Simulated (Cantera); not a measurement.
A freely propagating, adiabatic, planar premixed flame of CH4 : O2 : N2 : H2O = 1 : 2.04 : 7.67 : 2.7 (molar parts), unburnt at 375 K and 3750 Torr; mixture-averaged transport, grid criteria slope 0.08 and curve 0.16, no radiation.

Detailed kinetics in Cantera: GRI-Mech 3.0 (53 species, 325 reactions). Burning velocities carry a grid error of a few per cent, more on coarse grids.

Problem. What does this change do: inlet temperature 375 to 650 K?

Solution. 
| quantity | before | after |
|---|---|---|
| laminar burning velocity | 7.06 cm/s | 30.8 cm/s |
| thermal thickness | 0.476 mm | 0.229 mm |
| peak x(H2O2) | 2.56e-5 | 2.81e-5 |
| peak x(CH2O) | 0.000815 | 0.00102 |
